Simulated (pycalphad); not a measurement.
Source of the numbers: pycalphad with the COST 507 light-alloy database (1999); pressure 1 atm. No gas phase is included, though pure Mg would boil below 1650 K. The data set is of 1999 and partly superseded. Not assessed as a whole: an extrapolation from subsystems, which can miss ternary compounds. Diffusion is slow at the low end, where real alloys seldom reach equilibrium.

Molar enthalpy of Mg-1.3Al-7.85Cu-8.49Si (at.%) in equilibrium (SER reference):

| T (K) | H (kJ/mol) | phases |
|---|---|---|
| 1650 | 46.39 | liquid |
| 1570 | 43.71 | liquid |
| 1490 | 41.04 | liquid |
| 1410 | 38.36 | liquid |
| 1330 | 35.68 | liquid |
| 1250 | 33.01 | liquid |
| 1170 | 30.35 | liquid |
| 1130 | 29.01 | liquid |
| 1090 | 27.69 | liquid |
| 1010 | 22.81 | liquid + MG2SI |
| 930 | 18.39 | liquid + MG2SI |
| 850 | 14.75 | liquid + MG2SI |
| 770 | 9.59 | liquid + hcp + MG2SI + LAVES_C15 |
| 730 | 3.37 | hcp + MG2SI + CUMG2 + LAVES_C15 |
| 690 | 2.23 | hcp + MG2SI + CUMG2 + LAVES_C15 |
| 610 | 0.00 | hcp + MG2SI + CUMG2 + LAVES_C15 |
| 530 | -2.16 | hcp + MG2SI + CUMG2 + LAVES_C15 |
| 450 | -4.26 | hcp + MG2SI + CUMG2 + LAVES_C15 |
| 370 | -6.30 | hcp + MG2SI + CUMG2 + LAVES_C15 |

Cooling from 1090 K to 730 K, across the freezing range, releases 24.3 kJ/mol, or 876 J/g. The slope is 33 J/(mol K) in the liquid and 29 J/(mol K) just below the solidus, where it includes any heat of precipitation. Liquidus 1073 K, solidus 747 K. Changes were sought between steps of 40 K, so a narrower field can be missed.

Database names, with the compositions (at.%) that they take in these runs: MG2SI: Mg 67 Si 33; LAVES_C15: Cu 45-47 Mg 33 Al 19-22; CUMG2: Mg 67 Cu 33.
